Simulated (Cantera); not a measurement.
An adiabatic, constant-volume homogeneous reactor starts with 5.94 % CH₃OH, 19.8 % O₂, 74.3 % N₂, equivalence ratio 0.45, at 1750 K and 23000 Pa.

Cantera simulation using GRI-Mech 3.0 (53 species, 325 reactions); the numbers are that mechanism's predictions, not measurements. GRI-Mech 3.0 was tuned for natural gas; its chemistry of methanol as a main component is partial and can be far from experiment.

One state of this run: T (K) = 1784; P (bar) = 0.237; x CH₃OH = 0.0468; x O₂ = 0.190; x HCN = 2.27e-10; x H₂O₂ = 0.000232; x CH₂CO = 5.48e-8. x: mole fraction; the columns are a selection and need not sum to one.

### Question
Which value of t (s) does it belong to?
A) 5.16e-6
B) 0.000591
C) 8.87e-5
D) 0.000229

### Answer
C, 8.87e-5
